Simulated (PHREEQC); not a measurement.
PHREEQC input (ion-association model, phreeqc.dat):

```
SOLUTION 1
  temp 65
  units mol/kgw
  pH 7 charge
  Cl 0.00075
  Al 0.00025
END
```

Output:

```
Initial solution 1.

-----------------------------Solution composition------------------------------

	Elements           Molality       Moles

	Al                2.500e-04   2.500e-04
	Cl                7.500e-04   7.500e-04

----------------------------Description of solution----------------------------

                                       pH  =   3.788      Charge balance
                                       pe  =   4.000
    Specific Conductance (µS/cm,  65°C)  = 278
                        Density (g/cm³)  =   0.98058
                               Volume (L)  =   1.01985
                        Activity of water  =   1.000
                 Ionic strength (mol/kgw)  =   1.210e-03
                       Mass of water (kg)  =   1.000e+00
                 Total alkalinity (eq/kg)  =   6.745e-14
                       Temperature (°C)  =  65.00
                  Electrical balance (eq)  =   3.248e-13
 Percent error, 100*(Cat-|An|)/(Cat+|An|)  =   0.00
                               Iterations  =  10
                                  Total H  = 1.110128e+02
                                  Total O  = 5.550639e+01

----------------------------Distribution of species----------------------------

                                               Log       Log       Log    mole V
   Species          Molality    Activity  Molality  Activity     Gamma  cm³/mol

   H+              1.697e-04   1.630e-04    -3.770    -3.788    -0.017      0.00
   OH-             8.044e-10   7.709e-10    -9.095    -9.113    -0.018     -4.08
   H2O             5.551e+01   1.000e+00     1.744    -0.000     0.000     18.37
Al            2.500e-04
   Al+3            1.294e-04   9.030e-05    -3.888    -4.044    -0.156    -45.41
   AlOH+2          7.186e-05   6.085e-05    -4.143    -4.216    -0.072    -29.51
   Al(OH)2+        4.829e-05   4.632e-05    -4.316    -4.334    -0.018     (0)
   Al(OH)3         3.930e-07   3.931e-07    -6.406    -6.405     0.000     (0)
   Al(OH)4-        1.198e-08   1.149e-08    -7.922    -7.940    -0.018     (0)
Cl            7.500e-04
   Cl-             7.500e-04   7.189e-04    -3.125    -3.143    -0.018     17.93
H(0)          2.648e-19
   H2              1.324e-19   1.324e-19   -18.878   -18.878     0.000     28.58
O(0)          0.000e+00
   O2              0.000e+00   0.000e+00   -43.242   -43.242     0.000     32.59

------------------------------Saturation indices-------------------------------

  Phase               SI** log IAP   log K(338 K,   1 atm)

  Al(OH)3(a)       -1.18      7.32    8.50  Al(OH)3
  Gibbsite          1.19      7.32    6.13  Al(OH)3
  H2(g)           -15.74    -18.88   -3.14  H2
  H2O(g)           -0.61     -0.00    0.61  H2O
  O2(g)           -40.16    -43.24   -3.08  O2

**For a gas, SI = log10(fugacity). Fugacity = pressure * phi / 1 atm.
  For ideal gases, phi = 1.
```

This is a speciation only: nothing precipitates in the calculation. Examples of supersaturated solids here: Gibbsite (slow to form). Others may be too. Complexes and solids missing from the database can't appear. At this temperature some constants are extrapolated from 25 °C, and those without enthalpy data are left unchanged. Rows of some solids may be left out of the saturation table. The pe isn't typed and stays at its default of 4, so the indices of metals, sulfur and redox gases mean little. The printed conductance leaves out ions that have no diffusion coefficient in the database. Solids whose constants lack an enthalpy keep their 25 °C log K in the table.
